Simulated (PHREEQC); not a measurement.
PHREEQC input (ion-association model, phreeqc.dat):

```
SOLUTION 1
  temp 25
  units mmol/kgw
  pH 7 charge
  C(4) 6
  K 17.3
  S(6) 2.1
  P 1.1
END
```

Output (species under 1e-10 mol/kgw left out):

```
Initial solution 1.

-----------------------------Solution composition------------------------------

	Elements           Molality       Moles

	C(4)              6.000e-03   6.000e-03
	K                 1.730e-02   1.730e-02
	P                 1.100e-03   1.100e-03
	S(6)              2.100e-03   2.100e-03

----------------------------Description of solution----------------------------

                                       pH  =  10.583      Charge balance
                                       pe  =   4.000
    Specific Conductance (µS/cm,  25°C)  = 2149
                        Density (g/cm³)  =   0.99818
                               Volume (L)  =   1.00318
                        Activity of water  =   1.000
                 Ionic strength (mol/kgw)  =   2.469e-02
                       Mass of water (kg)  =   1.000e+00
                 Total alkalinity (eq/kg)  =   1.200e-02
                       Total CO2 (mol/kg)  =   6.000e-03
                       Temperature (°C)  =  25.00
                  Electrical balance (eq)  =  -1.276e-11
 Percent error, 100*(Cat-|An|)/(Cat+|An|)  =  -0.00
                               Iterations  =   8
                                  Total H  = 1.110155e+02
                                  Total O  = 5.553747e+01

----------------------------Distribution of species----------------------------

                                               Log       Log       Log    mole V
   Species          Molality    Activity  Molality  Activity     Gamma  cm³/mol

   OH-             4.529e-04   3.874e-04    -3.344    -3.412    -0.068     -3.96
   H2O             5.551e+01   9.995e-01     1.744    -0.000     0.000     18.07
C(4)          6.000e-03
   CO3-2           4.408e-03   2.475e-03    -2.356    -2.606    -0.251     -4.79
   HCO3-           1.592e-03   1.378e-03    -2.798    -2.861    -0.063     24.86
   CO2             8.050e-08   8.096e-08    -7.094    -7.092     0.002     34.43
K             1.730e-02
   K+              1.715e-02   1.468e-02    -1.766    -1.833    -0.068      9.12
   KSO4-           1.303e-04   1.128e-04    -3.885    -3.948    -0.063     34.22
   KHPO4-          1.915e-05   1.657e-05    -4.718    -4.781    -0.063     38.26
P             1.100e-03
   HPO4-2          1.041e-03   5.790e-04    -2.983    -3.237    -0.255      7.18
   PO4-3           3.959e-05   9.994e-06    -4.402    -5.000    -0.598    -22.20
   KHPO4-          1.915e-05   1.657e-05    -4.718    -4.781    -0.063     38.26
   H2PO4-          2.813e-07   2.435e-07    -6.551    -6.613    -0.063     33.35
S(6)          2.100e-03
   SO4-2           1.970e-03   1.093e-03    -2.706    -2.961    -0.256     14.99
   KSO4-           1.303e-04   1.128e-04    -3.885    -3.948    -0.063     34.22

------------------------------Saturation indices-------------------------------

  Phase               SI** log IAP   log K(298 K,   1 atm)

  CO2(g)           -5.62     -7.09   -1.47  CO2
  H2(g)           -29.22    -32.32   -3.10  H2
  H2O(g)           -1.50     -0.00    1.50  H2O
  O2(g)           -24.86    -27.75   -2.89  O2

**For a gas, SI = log10(fugacity). Fugacity = pressure * phi / 1 atm.
  For ideal gases, phi = 1.
```

No solid was allowed to form. Rows of some solids may be left out of the saturation table. The pe isn't typed and stays at its default of 4, so the indices of metals, sulfur and redox gases mean little.
